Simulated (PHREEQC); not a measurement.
PHREEQC input (ion-association model, wateq4f.dat):

```
SOLUTION 1
  temp 25
  units mmol/kgw
  pH 7 charge
  F 1.2
  N(-3) 17
  Cl 0.067
  Li 0.067
END
```

Output (species under 1e-10 mol/kgw left out):

```
Initial solution 1.

-----------------------------Solution composition------------------------------

	Elements           Molality       Moles

	Cl                6.700e-05   6.700e-05
	F                 1.200e-03   1.200e-03
	Li                6.700e-05   6.700e-05
	N(-3)             1.700e-02   1.700e-02

----------------------------Description of solution----------------------------

                                       pH  =  10.306      Charge balance
                                       pe  =   4.000
                        Activity of water  =   1.000
                 Ionic strength (mol/kgw)  =   1.478e-03
                       Mass of water (kg)  =   1.000e+00
                 Total alkalinity (eq/kg)  =   1.580e-02
                       Temperature (°C)  =  25.00
                  Electrical balance (eq)  =   7.318e-19
 Percent error, 100*(Cat-|An|)/(Cat+|An|)  =   0.00
                               Iterations  =   8
                                  Total H  = 1.110651e+02
                                  Total O  = 5.550643e+01

----------------------------Distribution of species----------------------------

                                               Log       Log       Log    mole V
   Species          Molality    Activity  Molality  Activity     Gamma  cm³/mol

   OH-             2.114e-04   2.025e-04    -3.675    -3.694    -0.019     (0)
   H2O             5.551e+01   9.997e-01     1.744    -0.000     0.000     18.07
Cl            6.700e-05
   Cl-             6.700e-05   6.417e-05    -4.174    -4.193    -0.019     (0)
F             1.200e-03
   F-              1.200e-03   1.149e-03    -2.921    -2.940    -0.019     (0)
Li            6.700e-05
   Li+             6.700e-05   6.425e-05    -4.174    -4.192    -0.018     (0)
N(-3)         1.700e-02
   NH3             1.559e-02   1.559e-02    -1.807    -1.807     0.000     (0)
   NH4+            1.411e-03   1.352e-03    -2.850    -2.869    -0.019     (0)

------------------------------Saturation indices-------------------------------

  Phase               SI** log IAP   log K(298 K,   1 atm)

  H2(g)           -28.61    -31.76   -3.15  H2
  H2O(g)           -1.51     -0.00    1.51  H2O
  NH3(g)           -3.58     -1.81    1.77  NH3
  O2(g)           -25.96    -28.86   -2.89  O2

**For a gas, SI = log10(fugacity). Fugacity = pressure * phi / 1 atm.
  For ideal gases, phi = 1.
```

No solid was allowed to form. Species that the database lacks are ignored. Rows of some solids may be left out of the saturation table. The pe isn't typed and stays at its default of 4, so the indices of metals, sulfur and redox gases mean little.
